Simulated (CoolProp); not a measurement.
A single-stage vapour-compression cycle with 1-butene: evaporating at 300.15 K (dew point), condensing at 360.15 K (bubble point), superheat 10 K, subcooling 5 K, compressor efficiency 0.6, no pressure losses. Each further row changes one setting.

Computed with CoolProp (reference Helmholtz-energy equation of state, Lemmon 2005). It is a short technical equation, of lower accuracy than the large ones.

```csv
case,cooling COP,pressure ratio,discharge temperature (K),refrigerating effect (kJ/kg),volumetric capacity (kJ/m³)
as stated,2.26,4.38,384.8,238,1770
evaporating temperature 305.15 K,2.57,3.78,382.9,___,2090
condensing temperature 355.15 K,2.56,3.95,379.4,251,1870
subcooling 10 K,2.39,4.38,384.8,251,1870
superheat 20 K,___,4.38,395.0,255,1820
compressor efficiency 0.5,1.88,4.38,___,238,1770
```

Q: What belongs in the gaps?

A: 
- evaporating temperature 305.15 K, refrigerating effect (kJ/kg): 244
- superheat 20 K, cooling COP: 2.31
- compressor efficiency 0.5, discharge temperature (K): 394.5
